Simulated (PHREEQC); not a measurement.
Predominance of As at 40 °C: total As 0.0001 mol/kgw, in an inert sodium salt; pH is set by adding NaOH or an inert acid, and the ionic strength runs from 0.010 to 0.46 mol/kgw over the map. No CO2 enters from the air. The second axis is pe, inside the stability field of water, with full redox equilibrium. The run lets Arsenolite, As_native precipitate or redissolve, and no other solid.  Each point names the form that holds most of the As.

The numbers come from PHREEQC with the ion-association model, wateq4f.dat.

Which form predominates at each of these points? (1) pH 4, pe 0 (Eh 0.00 V); (2) pH 4, pe 14 (Eh 0.87 V); (3) pH 9, pe 9 (Eh 0.56 V); (4) pH 13, pe -1 (Eh -0.06 V); (5) pH 1, pe 0 (Eh 0.00 V); (6) pH 10, pe 4 (Eh 0.25 V); (7) pH 13, pe -3 (Eh -0.19 V).

(1) H3AsO3 (aq); (2) H2AsO4-; (3) HAsO4-2; (4) AsO4-3; (5) As_native (solid); (6) HAsO4-2; (7) AsO4-3.

Phases and species missing from the database can't appear, and slow reactions may keep a real system off this map. Constants without temperature data keep their 25 °C values here.
